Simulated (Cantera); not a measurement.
Cantera run:

```python
import numpy as np
import cantera as ct

gas_names = [...]  # 113 gases of nasa_gas.yaml made of C, F, H, Si
cond_names = """
    C(gr) C6H6(L) C7H8(L) C8H18(L),n-octa Si(cr) Si(L) SiC(b)
""".split()


# ... load() reads the species with a 1 bar reference pressure and builds the phases ...
atoms = {
    'SiF4': {'Si': 1, 'F': 4},
    'C2H4': {'C': 2, 'H': 4},
    'H2': {'H': 2},
}
top_T = {'C(gr)': 4500, 'SiC(b)': 3050}  # K; cautious upper limits of use, not melting points


# ... equilibrate(T, P, feed) seeds the gas with the atoms and calls Mixture.equilibrate('TP', solver="vcs", rtol=1e-11, max_steps=5000) ...
results = []
feed = {'SiF4': 1, 'C2H4': 0.47, 'H2': 32}  # mol
for P in [100, 270, 720, 1900, 5200, 14000, 37000, 100000]:
    for T in [2073, 2123, 2173, 2223, 2273, 2323, 2373, 2423, 2473]:
        mix = equilibrate(T, P, feed)
        results.append((T, P, feed, dict(zip(mix.species_names, mix.species_moles))))

for T, P, feed, n in results:
    print(f"{T:7g} {P:10.4g}  " + (" + ".join(c for c in cond_names if n.get(c, 0) > 1e-12) or "gas only"))
```

Result:

```
   2073        100  C(gr)
   2123        100  C(gr)
   2173        100  C(gr)
   2223        100  C(gr)
   2273        100  C(gr)
   2323        100  C(gr)
   2373        100  C(gr)
   2423        100  C(gr)
   2473        100  C(gr)
   2073        270  C(gr) + SiC(b)
   2123        270  C(gr)
   2173        270  C(gr)
   2223        270  C(gr)
   2273        270  C(gr)
   2323        270  C(gr)
   2373        270  C(gr)
   2423        270  C(gr)
   2473        270  C(gr)
   2073        720  C(gr) + SiC(b)
   2123        720  C(gr) + SiC(b)
   2173        720  C(gr)
   2223        720  C(gr)
   2273        720  C(gr)
   2323        720  C(gr)
   2373        720  C(gr)
   2423        720  C(gr)
   2473        720  C(gr)
   2073       1900  C(gr) + SiC(b)
   2123       1900  C(gr) + SiC(b)
   2173       1900  C(gr) + SiC(b)
   2223       1900  C(gr)
   2273       1900  C(gr)
   2323       1900  C(gr)
   2373       1900  C(gr)
   2423       1900  C(gr)
   2473       1900  C(gr)
   2073       5200  C(gr) + SiC(b)
   2123       5200  C(gr) + SiC(b)
   2173       5200  C(gr) + SiC(b)
   2223       5200  C(gr) + SiC(b)
   2273       5200  C(gr) + SiC(b)
   2323       5200  C(gr)
   2373       5200  C(gr)
   2423       5200  C(gr)
   2473       5200  C(gr)
   2073    1.4e+04  C(gr) + SiC(b)
   2123    1.4e+04  C(gr) + SiC(b)
   2173    1.4e+04  C(gr) + SiC(b)
   2223    1.4e+04  C(gr) + SiC(b)
   2273    1.4e+04  C(gr) + SiC(b)
   2323    1.4e+04  C(gr) + SiC(b)
   2373    1.4e+04  C(gr)
   2423    1.4e+04  C(gr)
   2473    1.4e+04  C(gr)
   2073    3.7e+04  C(gr) + SiC(b)
   2123    3.7e+04  C(gr) + SiC(b)
   2173    3.7e+04  C(gr) + SiC(b)
   2223    3.7e+04  C(gr) + SiC(b)
   2273    3.7e+04  C(gr) + SiC(b)
   2323    3.7e+04  C(gr) + SiC(b)
   2373    3.7e+04  C(gr) + SiC(b)
   2423    3.7e+04  C(gr)
   2473    3.7e+04  C(gr)
   2073      1e+05  C(gr) + SiC(b)
   2123      1e+05  C(gr) + SiC(b)
   2173      1e+05  C(gr) + SiC(b)
   2223      1e+05  C(gr) + SiC(b)
   2273      1e+05  C(gr) + SiC(b)
   2323      1e+05  C(gr) + SiC(b)
   2373      1e+05  C(gr) + SiC(b)
   2423      1e+05  C(gr) + SiC(b)
   2473      1e+05  C(gr) + SiC(b)
```

These are equilibrium values from Cantera (NASA tables, ideal gas, pure condensed phases), not measurements of a reactor. The tables' values for SiF2, SiF3 are old estimates.
